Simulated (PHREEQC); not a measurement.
Part of a PHREEQC output (ion-association model, wateq4f.dat) (species under 1e-09 mol/kgw left out):

```
Initial solution 1.

-----------------------------Solution composition------------------------------

	Elements           Molality       Moles

	Al                2.200e-01   2.200e-01
	S(6)              3.300e-01   3.300e-01

----------------------------Description of solution----------------------------

                                       pH  =   3.834      Charge balance
                                       pe  =   4.000
                        Activity of water  =   0.995
                 Ionic strength (mol/kgw)  =   3.064e-01
                       Mass of water (kg)  =   1.000e+00
                 Total alkalinity (eq/kg)  =  -8.096e-14
                       Temperature (°C)  =  25.00
                  Electrical balance (eq)  =  -2.996e-13
 Percent error, 100*(Cat-|An|)/(Cat+|An|)  =  -0.00
                               Iterations  =  14
                                  Total H  = 1.110134e+02
                                  Total O  = 5.682672e+01

----------------------------Distribution of species----------------------------

                                               Log       Log       Log    mole V
   Species          Molality    Activity  Molality  Activity     Gamma  cm³/mol

   H+              1.875e-04   1.466e-04    -3.727    -3.834    -0.107      0.00
   H2O             5.551e+01   9.952e-01     1.744    -0.002     0.000     18.07
Al            2.200e-01
   AlSO4+          1.355e-01   9.478e-02    -0.868    -1.023    -0.155     (0)
   Al(SO4)2-       6.611e-02   4.624e-02    -1.180    -1.335    -0.155     (0)
   Al+3            1.787e-02   1.943e-03    -1.748    -2.712    -0.964     (0)
   AlOH+2          4.867e-04   1.311e-04    -3.313    -3.883    -0.570     (0)
   Al(OH)2+        9.683e-06   6.975e-06    -5.014    -5.156    -0.142     (0)
   AlHSO4+2        4.265e-06   1.232e-06    -5.370    -5.909    -0.539     (0)
   Al(OH)3         6.504e-09   6.979e-09    -8.187    -8.156     0.031     (0)
S(6)          3.300e-01
   AlSO4+          1.355e-01   9.478e-02    -0.868    -1.023    -0.155     (0)
   Al(SO4)2-       6.611e-02   4.624e-02    -1.180    -1.335    -0.155     (0)
   SO4-2           6.194e-02   1.543e-02    -1.208    -1.812    -0.604     (0)
   HSO4-           3.143e-04   2.198e-04    -3.503    -3.658    -0.155     (0)
   AlHSO4+2        4.265e-06   1.232e-06    -5.370    -5.909    -0.539     (0)

------------------------------Saturation indices-------------------------------

  Phase               SI** log IAP   log K(298 K,   1 atm)

  Al(OH)3(a)       -2.02      8.78   10.80  Al(OH)3
  Basaluminite      2.96     25.66   22.70  Al4(OH)10SO4
  Boehmite          0.20      8.79    8.58  AlOOH
  Diaspore          1.91      8.79    6.88  AlOOH
  Gibbsite          0.67      8.78    8.11  Al(OH)3
  H2(g)           -15.67    -18.82   -3.15  H2
  H2O(g)           -1.51     -0.00    1.51  H2O
  Jurbanite         2.54     -0.69   -3.23  AlOHSO4
  O2(g)           -51.86    -54.75   -2.89  O2

**For a gas, SI = log10(fugacity). Fugacity = pressure * phi / 1 atm.
  For ideal gases, phi = 1.
```

**Question.** What share of the Al does its main species hold, and what mean charge does dissolved Al carry?

**Answer.** AlSO4+ holds 62 % of the Al; over all its species the charge per Al is 0.56.

Precipitation was switched off in this run. Saturation is exceeded, for instance for Basaluminite, Gibbsite (slow to form); the values hold only as long as no solid forms. Complexes and solids missing from the database can't appear. Rows of some solids may be left out of the saturation table. The pe isn't typed and stays at its default of 4, so the indices of metals, sulfur and redox gases mean little.
